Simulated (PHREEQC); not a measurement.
PHREEQC input (ion-association model, wateq4f.dat):

```
SOLUTION 1
  temp 25
  units mol/kgw
  pH 7 charge
  Se(4) 0.019
  Cl 0.15
  Ca 0.025
END
```

Output:

```
Initial solution 1.

-----------------------------Solution composition------------------------------

	Elements           Molality       Moles

	Ca                2.500e-02   2.500e-02
	Cl                1.500e-01   1.500e-01
	Se(4)             1.900e-02   1.900e-02

----------------------------Description of solution----------------------------

                                       pH  =   1.093      Charge balance
                                       pe  =   4.000
                        Activity of water  =   0.995
                 Ionic strength (mol/kgw)  =   1.756e-01
                       Mass of water (kg)  =   1.000e+00
                 Total alkalinity (eq/kg)  =  -1.380e-01
                       Temperature (°C)  =  25.00
                  Electrical balance (eq)  =   5.565e-18
 Percent error, 100*(Cat-|An|)/(Cat+|An|)  =   0.00
                               Iterations  =  10
                                  Total H  = 1.111504e+02
                                  Total O  = 5.556322e+01

----------------------------Distribution of species----------------------------

                                               Log       Log       Log    mole V
   Species          Molality    Activity  Molality  Activity     Gamma  cm³/mol

   H+              1.006e-01   8.072e-02    -0.998    -1.093    -0.095      0.00
   OH-             1.720e-13   1.234e-13   -12.764   -12.909    -0.144     (0)
   H2O             5.551e+01   9.950e-01     1.744    -0.002     0.000     18.07
Ca            2.500e-02
   Ca+2            2.500e-02   8.328e-03    -1.602    -2.079    -0.477     (0)
   CaOH+           2.231e-14   1.704e-14   -13.652   -13.769    -0.117     (0)
Cl            1.500e-01
   Cl-             1.500e-01   1.083e-01    -0.824    -0.965    -0.142     (0)
H(0)          8.860e-14
   H2              4.430e-14   4.613e-14   -13.354   -13.336     0.018     (0)
O(0)          0.000e+00
   O2              0.000e+00   0.000e+00   -65.730   -65.712     0.018     (0)
Se(4)         1.900e-02
   H2SeO3          1.844e-02   1.920e-02    -1.734    -1.717     0.018     (0)
   HSeO3-          5.624e-04   4.229e-04    -3.250    -3.374    -0.124     (0)
   SeO3-2          5.179e-11   1.657e-11   -10.286   -10.781    -0.495     (0)

------------------------------Saturation indices-------------------------------

  Phase               SI** log IAP   log K(298 K,   1 atm)

  CaSeO3           -7.26    -12.86   -5.60  CaSeO3
  H2(g)           -10.19    -13.34   -3.15  H2
  H2O(g)           -1.51     -0.00    1.51  H2O
  O2(g)           -62.82    -65.71   -2.89  O2
  Portlandite     -22.70      0.10   22.80  Ca(OH)2
  SeO2             -4.58    -12.96   -8.38  SeO2

**For a gas, SI = log10(fugacity). Fugacity = pressure * phi / 1 atm.
  For ideal gases, phi = 1.
```

This is a speciation only: nothing precipitates in the calculation. Species that the database lacks are ignored. Rows of some solids may be left out of the saturation table. The pe isn't typed and stays at its default of 4, so the indices of metals, sulfur and redox gases mean little.
